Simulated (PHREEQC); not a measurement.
PHREEQC input (ion-association model, phreeqc.dat):

```
SOLUTION 1
  temp 54
  units mol/kgw
  pH 7 charge
  K 0.294
  Si 3.8e-06
  C(4) 0.037
END
```

Output:

```
Initial solution 1.

-----------------------------Solution composition------------------------------

	Elements           Molality       Moles

	C(4)              3.700e-02   3.700e-02
	K                 2.940e-01   2.940e-01
	Si                3.800e-06   3.800e-06

----------------------------Description of solution----------------------------

                                       pH  =  12.321      Charge balance
                                       pe  =   4.000
    Specific Conductance (µS/cm,  54°C)  = 88690
                        Density (g/cm³)  =   1.00117
                               Volume (L)  =   1.01627
                        Activity of water  =   0.991
                 Ionic strength (mol/kgw)  =   3.309e-01
                       Mass of water (kg)  =   1.000e+00
                 Total alkalinity (eq/kg)  =   2.940e-01
                       Total CO2 (mol/kg)  =   3.700e-02
                       Temperature (°C)  =  54.00
                  Electrical balance (eq)  =  -3.877e-14
 Percent error, 100*(Cat-|An|)/(Cat+|An|)  =  -0.00
                               Iterations  =  11
                                  Total H  = 1.112326e+02
                                  Total O  = 5.583731e+01

----------------------------Distribution of species----------------------------

                                               Log       Log       Log    mole V
   Species          Molality    Activity  Molality  Activity     Gamma  cm³/mol

   OH-             2.201e-01   1.436e-01    -0.657    -0.843    -0.186     -2.81
   H+              6.199e-13   4.771e-13   -12.208   -12.321    -0.114      0.00
   H2O             5.551e+01   9.906e-01     1.744    -0.004     0.000     18.27
C(4)          3.700e-02
   CO3-2           3.691e-02   9.076e-03    -1.433    -2.042    -0.609     -3.21
   HCO3-           8.893e-05   6.262e-05    -4.051    -4.203    -0.152     27.01
   CO2             5.397e-11   5.824e-11   -10.268   -10.235     0.033     35.87
   (CO2)2          1.299e-22   1.402e-22   -21.886   -21.853     0.033     71.74
H(0)          2.295e-36
   H2              1.148e-36   1.239e-36   -35.940   -35.907     0.033     28.59
K             2.940e-01
   K+              2.940e-01   1.940e-01    -0.532    -0.712    -0.181     10.13
O(0)          1.672e-12
   O2              8.362e-13   9.024e-13   -12.078   -12.045     0.033     32.11
Si            3.800e-06
   H2SiO4-2        2.489e-06   6.120e-07    -5.604    -6.213    -0.609     (0)
   H3SiO4-         1.310e-06   8.744e-07    -5.883    -6.058    -0.175     28.73
   H4SiO4          1.128e-09   1.218e-09    -8.948    -8.914     0.033     50.32

------------------------------Saturation indices-------------------------------

  Phase               SI** log IAP   log K(327 K,   1 atm)

  Chalcedony       -5.66     -8.91   -3.24  SiO2
  CO2(g)           -8.49    -10.23   -1.74  CO2
  H2(g)           -32.77    -35.91   -3.14  H2
  H2O(g)           -0.84     -0.00    0.83  H2O
  O2(g)            -9.00    -12.04   -3.05  O2
  Quartz           -5.32     -8.91   -3.59  SiO2
  SiO2(a)          -6.41     -8.91   -2.49  SiO2

**For a gas, SI = log10(fugacity). Fugacity = pressure * phi / 1 atm.
  For ideal gases, phi = 1.
```

This is a speciation only: nothing precipitates in the calculation. Complexes and solids missing from the database can't appear. Constants without temperature data keep their 25 °C values here. Rows of some solids may be left out of the saturation table. The pe isn't typed and stays at its default of 4, so the indices of metals, sulfur and redox gases mean little. Solids whose constants lack an enthalpy keep their 25 °C log K in the table.
